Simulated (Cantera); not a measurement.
Feed: 1 mol SiC, 2.1 mol CO2, 2 mol N2, held at 0.280 Pa.

Method: chemical equilibrium by Gibbs-energy minimisation in Cantera with the NASA 1993 tables (ideal gas, pure condensed phases). Candidate condensed phases: C, Si, SiC, SiO2, Si2N2O, Si3N4; 34 gas species. N2 is the only nitrogen source here; it is nearly inert below about 1500 K, so the nitride shown seldom forms there in practice. Mutual solubility and eutectic melting of coexisting phases are not modelled. The tables hold silica as quartz up to 1696 K and as liquid above; real silica turns to tridymite and cristobalite and melts near 1996 K. Equilibrium is a limit: real reactors are often held back by kinetics, nucleation or transport.

**Question.** Which condensed phases are stable at each of these points (T (K)): 975, 1125, 1275, 1425, 1575, 1725, 1875, 2025?

**Answer.** 
| T (K) | condensed phases | Si condensed (%) |
|---|---|---|
| 975 | SiO2(β-quartz) + Si2N2O(s) | 100.0 |
| 1125 | SiO2(β-quartz) + Si2N2O(s) | 99.9 |
| 1275 | SiO2(β-quartz) + Si2N2O(s) | 66.0 |
| 1425 | SiO2(β-quartz) | 9.9 |
| 1575 | SiO2(β-quartz) | 6.7 |
| 1725 | gas only | 0.0 |
| 1875 | gas only | 0.0 |
| 2025 | gas only | 0.0 |

From 975 K to 1275 K the condensed part is SiO2(β-quartz) + Si2N2O(s). From 1425 K to 1575 K the condensed part is SiO2(β-quartz). From 1725 K to 2025 K nothing is condensed.
